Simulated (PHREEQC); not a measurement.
PHREEQC input (ion-association model, phreeqc.dat):

```
SOLUTION 1
  temp 20
  units mol/kgw
  pH 7 charge
  Cl 0.057
  S(6) 0.0057
  Cu(2) 0.0057
END
```

Output (species under 1e-10 mol/kgw left out):

```
Initial solution 1.

-----------------------------Solution composition------------------------------

	Elements           Molality       Moles

	Cl                5.700e-02   5.700e-02
	Cu(2)             5.700e-03   5.700e-03
	S(6)              5.700e-03   5.700e-03

----------------------------Description of solution----------------------------

                                       pH  =   1.348      Charge balance
                                       pe  =   4.000
    Specific Conductance (µS/cm,  20°C)  = 18131
                        Density (g/cm³)  =   1.00012
                               Volume (L)  =   1.00287
                        Activity of water  =   0.998
                 Ionic strength (mol/kgw)  =   7.073e-02
                       Mass of water (kg)  =   1.000e+00
                 Total alkalinity (eq/kg)  =  -5.700e-02
                       Temperature (°C)  =  20.00
                  Electrical balance (eq)  =  -3.315e-11
 Percent error, 100*(Cat-|An|)/(Cat+|An|)  =  -0.00
                               Iterations  =   8
                                  Total H  = 1.110694e+02
                                  Total O  = 5.552902e+01

----------------------------Distribution of species----------------------------

                                               Log       Log       Log    mole V
   Species          Molality    Activity  Molality  Activity     Gamma  cm³/mol

   H+              5.339e-02   4.488e-02    -1.273    -1.348    -0.075      0.00
   H2O             5.551e+01   9.979e-01     1.744    -0.001     0.000     18.05
Cl            5.700e-02
   Cl-             5.672e-02   4.495e-02    -1.246    -1.347    -0.101     18.12
   CuCl+           2.684e-04   2.134e-04    -3.571    -3.671    -0.100      2.26
   CuCl2           4.797e-06   4.876e-06    -5.319    -5.312     0.007     24.79
   CuCl3-          8.941e-10   7.107e-10    -9.049    -9.148    -0.100     (0)
Cu(2)         5.700e-03
   Cu+2            5.102e-03   2.262e-03    -2.292    -2.646    -0.353    -26.02
   CuSO4           3.243e-04   3.297e-04    -3.489    -3.482     0.007     12.42
   CuCl+           2.684e-04   2.134e-04    -3.571    -3.671    -0.100      2.26
   CuCl2           4.797e-06   4.876e-06    -5.319    -5.312     0.007     24.79
   CuCl3-          8.941e-10   7.107e-10    -9.049    -9.148    -0.100     (0)
   CuOH+           6.328e-10   5.030e-10    -9.199    -9.298    -0.100     (0)
S(6)          5.700e-03
   HSO4-           3.612e-03   2.899e-03    -2.442    -2.538    -0.096     40.11
   SO4-2           1.763e-03   7.393e-04    -2.754    -3.131    -0.378     14.64
   CuSO4           3.243e-04   3.297e-04    -3.489    -3.482     0.007     12.42

------------------------------Saturation indices-------------------------------

  Phase               SI** log IAP   log K(293 K,   1 atm)

  H2(g)           -10.74    -13.82   -3.09  H2
  H2O(g)           -1.63     -0.00    1.63  H2O
  O2(g)           -63.52    -66.38   -2.85  O2

**For a gas, SI = log10(fugacity). Fugacity = pressure * phi / 1 atm.
  For ideal gases, phi = 1.
```

This is a speciation only: nothing precipitates in the calculation. Rows of some solids may be left out of the saturation table. The pe isn't typed and stays at its default of 4, so the indices of metals, sulfur and redox gases mean little.
